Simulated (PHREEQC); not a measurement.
PHREEQC input (ion-association model, phreeqc.dat):

```
SOLUTION 1
  temp 35
  units mol/kgw
  pH 7 charge
  N(5) 0.073
  Pb 0.0015
  K 0.07
END
```

Output (species under 1e-08 mol/kgw left out):

```
Initial solution 1.

-----------------------------Solution composition------------------------------

	Elements           Molality       Moles

	K                 7.000e-02   7.000e-02
	N(5)              7.300e-02   7.300e-02
	Pb                1.500e-03   1.500e-03

----------------------------Description of solution----------------------------

                                       pH  =   5.519      Charge balance
                                       pe  =   4.000
    Specific Conductance (µS/cm,  35°C)  = 10982
                        Density (g/cm³)  =   0.99871
                               Volume (L)  =   1.00887
                        Activity of water  =   0.998
                 Ionic strength (mol/kgw)  =   7.361e-02
                       Mass of water (kg)  =   1.000e+00
                 Total alkalinity (eq/kg)  =   1.757e-15
                       Temperature (°C)  =  35.00
                  Electrical balance (eq)  =   5.925e-14
 Percent error, 100*(Cat-|An|)/(Cat+|An|)  =   0.00
                               Iterations  =   6
                                  Total H  = 1.110124e+02
                                  Total O  = 5.572522e+01

----------------------------Distribution of species----------------------------

                                               Log       Log       Log    mole V
   Species          Molality    Activity  Molality  Activity     Gamma  cm³/mol

   H+              3.623e-06   3.027e-06    -5.441    -5.519    -0.078      0.00
   H2O             5.551e+01   9.976e-01     1.744    -0.001     0.000     18.12
K             7.000e-02
   K+              7.000e-02   5.482e-02    -1.155    -1.261    -0.106      9.49
N(5)          7.300e-02
   NO3-            7.256e-02   5.619e-02    -1.139    -1.250    -0.111     30.55
   PbNO3+          4.414e-04   3.511e-04    -3.355    -3.455    -0.099     (0)
Pb            1.500e-03
   Pb+2            1.055e-03   4.225e-04    -2.977    -3.374    -0.397    -15.00
   PbNO3+          4.414e-04   3.511e-04    -3.355    -3.455    -0.099     (0)
   PbOH+           3.412e-06   2.715e-06    -5.467    -5.566    -0.099     (0)
   Pb2OH+3         2.012e-07   2.567e-08    -6.696    -7.590    -0.894     (0)

------------------------------Saturation indices-------------------------------

  Phase               SI** log IAP   log K(308 K,   1 atm)

  H2(g)           -19.11    -22.23   -3.12  H2
  H2O(g)           -1.26     -0.00    1.26  H2O
  O2(g)           -41.84    -44.80   -2.96  O2
  Pb(OH)2          -0.16      7.66    7.82  Pb(OH)2

**For a gas, SI = log10(fugacity). Fugacity = pressure * phi / 1 atm.
  For ideal gases, phi = 1.
```

This is a speciation only: nothing precipitates in the calculation. Rows of some solids may be left out of the saturation table. The pe isn't typed and stays at its default of 4, so the indices of metals, sulfur and redox gases mean little. Solids whose constants lack an enthalpy keep their 25 °C log K in the table.
